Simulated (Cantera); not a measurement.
Cantera with NASA thermochemical tables; ideal gases at 1 bar, condensed phases pure. Values are per mole of reaction as written; species without (g) are pure solids or liquids, kept so even where they would boil at 1 bar.

Problem. Between 648 and 2048 K, where is each reaction favourable under standard conditions?
- 3 Sr + 3 H2(g) + 2 O3(g) → 3 Sr(OH)2

Solution. 
- 3 Sr + 3 H2(g) + 2 O3(g) → 3 Sr(OH)2: ΔG° is -2709 kJ at 648 K and -1911 kJ at 2048 K; it stays negative (K > 1). ΔH° is -2937 kJ and ΔS° -501 J/K at 2048 K.
